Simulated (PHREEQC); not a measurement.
Make-up at 25 °C: 0.74 mol/kgw HF, 0.0069 mol/kgw KF, 0.00032 mol/kgw (NH4)2SiF6 and 0.011 mol/kgw H3PO4. It is in equilibrium with CO2 at log p = -1 (atm). Otherwise closed; pH follows from the charge balance.

All values are PHREEQC results (ion-association model, phreeqc.dat), not measurements.

This is a speciation only: nothing precipitates in the calculation.

Problem. Order these F species by the share of F that they hold, largest first: F-, HF, SiF6-2, HF2-.

Solution. HF (88 %), HF2- (9.7 %), F- (1.9 %), SiF6-2 (0.26 %)

The pH is 1.41 and the ionic strength 0.0533 mol/kgw. Species that the database lacks are ignored. SiF6-2 is the database's only silicon fluoride.
